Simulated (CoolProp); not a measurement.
A single-stage vapour-compression cycle with R1234ze(E): evaporating at 239.15 K (dew point), condensing at 260.15 K (bubble point), superheat 0 K, subcooling 8 K, compressor efficiency 0.6, no pressure losses. Each further row changes one setting.

Values from CoolProp's reference Helmholtz-energy equation of state, Thol 2016.

```
case                              cooling COP  pressure ratio  discharge temperature (K)  refrigerating effect (kJ/kg)  volumetric capacity (kJ/m³)
--------------------------------  -----------  --------------  -------------------------  ----------------------------  ---------------------------
as stated                                6.68            2.60                      275.6                           188                          553
evaporating temperature 244.15 K         9.10            2.04                          …                             …                            …
condensing temperature 255.15 K          8.92            2.11                      267.5                           194                          572
subcooling 13 K                          6.90            2.60                      275.6                           194                          572
superheat 10 K                              …            2.60                      286.2                           196                            …
compressor efficiency 0.5                   …            2.60                      282.0                           188                          553
```

Q: Fill in the missing entries.

A: 
- evaporating temperature 244.15 K, discharge temperature (K): 271.5
- evaporating temperature 244.15 K, refrigerating effect (kJ/kg): 191
- evaporating temperature 244.15 K, volumetric capacity (kJ/m³): 709
- superheat 10 K, cooling COP: 6.66
- superheat 10 K, volumetric capacity (kJ/m³): 552
- compressor efficiency 0.5, cooling COP: 5.56
